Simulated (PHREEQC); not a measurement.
Predominance of Ag at 25 °C: total Ag 8e-05 mol/kgw, in an inert sodium salt; pH is set by adding NaOH or an inert acid, and the ionic strength runs from 0.010 to 0.15 mol/kgw over the map. No CO2 enters from the air. The second axis is pe, inside the stability field of water, with full redox equilibrium. The run lets Ag2O, AgMetal precipitate or redissolve, and no other solid.  Each point names the form that holds most of the Ag.

Model: ion-association model, wateq4f.dat, run in PHREEQC.

### Question
Which form predominates at each of these points? (1) pH 4, pe 11 (Eh 0.65 V); (2) pH 10, pe 4 (Eh 0.24 V); (3) pH 5, pe 14 (Eh 0.83 V).

### Answer
(1) Ag+; (2) AgMetal (solid); (3) Ag+.

Phases and species missing from the database can't appear, and slow reactions may keep a real system off this map.
